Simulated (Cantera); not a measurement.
# Ti(NMe2)4 + NH3 + N2 (titanium nitride, carbide and oxide coatings)

A closed system holds: 1 mol Ti(NMe2)4, 1.1 mol NH3, 20 mol N2.

These are equilibrium values from Cantera (NASA tables, ideal gas, pure condensed phases), not measurements of a reactor. Candidate condensed phases: C, C6H6, C7H8, C8H18, Ti, TiC, TiN; 93 gas species. The feed counts by its element totals alone. TiN, TiC: taken at fixed stoichiometry. Condensed phases not in the tables: solid solutions among these carbides, nitrides and lower oxides. The numbers say what is thermodynamically allowed, not how fast it happens.

Stable condensed phases:

```
T in °C \ P in Pa
             10     46    220   1000   4600  22000 100000
   1277       A      A      A      A      B      B      B
   1227       A      A      A      A      B      B      B
   1177       A      A      A      B      B      B      B
   1127       A      A      A      B      B      B      B
   1077       A      A      B      B      B      B      B
   1027       A      B      B      B      B      B      B
    977       A      B      B      B      B      B      B
    927       B      B      B      B      B      B      B
    877       B      B      B      B      B      B      B
    827       B      B      B      B      B      B      B
    777       B      B      B      B      B      B      B
```

A: C + TiC; B: C + TiN.
